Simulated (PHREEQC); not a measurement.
Solution (25 °C): 0.12 mol/kgw NaHSO4, 0.0011 mol/kgw NaBF4 and 0.00064 mol/kgw NiSO4. Closed to the air; pH follows from the charge balance.

The numbers come from PHREEQC with the ion-association model, wateq4f.dat.

Q: Give the saturation index SI = log(IAP/K) of Morenosite (NiSO4:7H2O), Mirabilite (Na2SO4:10H2O), before anything precipitates. Which could form?

A: Morenosite -3.49; Mirabilite -2.95. All of them are undersaturated. (pH 1.40.)

Real BF4- forms and hydrolyses slowly; the run takes it at equilibrium.
